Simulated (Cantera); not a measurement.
Cantera with NASA thermochemical tables; ideal gases at 1 bar, condensed phases pure. Values are per mole of reaction as written; species without (g) are pure solids or liquids, kept so even where they would boil at 1 bar.

2 KCl + 4 H2(g) + N2(g) → 2 K + 2 NH4Cl, with ΔH° = 244.2 kJ and ΔS° = -560.2 J/K at 300 K.

Question: How far is the shortcut ΔG° ≈ ΔH°(300 K) − T·ΔS°(300 K) from the full temperature-dependent value at 373, 473, 573, 673, 773 K?

Answer: 
| T (K) | shortcut (kJ) | full (kJ) | difference (kJ) | difference in log10 K | condensed phases |
|---|---|---|---|---|---|
| 373 | 453.2 | 452.8 | 0.5 | -0.06 | KCl(s), K(l), NH4Cl(s) |
| 473 | 509.2 | 507.0 | 2.3 | -0.25 | KCl(s), K(l), NH4Cl(s) |
| 573 | 565.3 | 559.7 | 5.6 | -0.51 | KCl(s), K(l), NH4Cl(s) |
| 673 | 621.3 | 612.5 | 8.8 | -0.68 | KCl(s), K(l), NH4Cl(s) |
| 773 | 677.3 | 665.0 | 12.3 | -0.83 | KCl(s), K(l), NH4Cl(s) |
The shortcut ignores heat capacities and the phase changes listed.
